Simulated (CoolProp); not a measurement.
Vapour-liquid equilibrium of R125 (1) + CF3OCH3 (HFE-143m) (2) at 5.81 bar; x and y are mole fractions of (1).

Model: multi-fluid Helmholtz-energy mixture model, Lemmon 2005 and Akasaka 2012; pair parameters Bell 2016, in CoolProp.

```tsv
x	bubble temperature (K)	y at the bubble point	dew temperature at overall composition x (K)	liquid density (mol/L)
0.05	296.6	0.094	297.5	10.93
0.2	?	0.339	294.3	11.02
0.35	?	0.534	290.7	11.09
0.5	?	?	?	11.14
0.65	276.9	0.807	282.4	11.17
0.8	?	0.902	277.2	11.18
0.95	269.8	0.978	271.1	11.17
```

Task: Complete the blanks.

Result: 
- 0.2, bubble temperature (K): 291.0
- 0.35, bubble temperature (K): 285.9
- 0.5, bubble temperature (K): 281.2
- 0.5, y at the bubble point: 0.687
- 0.5, dew temperature at overall composition x (K): 286.8
- 0.8, bubble temperature (K): 273.2

No azeotrope shows between x = 0.05 and 0.95.

Pair parameters are fitted to limited data, so mixtures are less certain than the pure fluids.
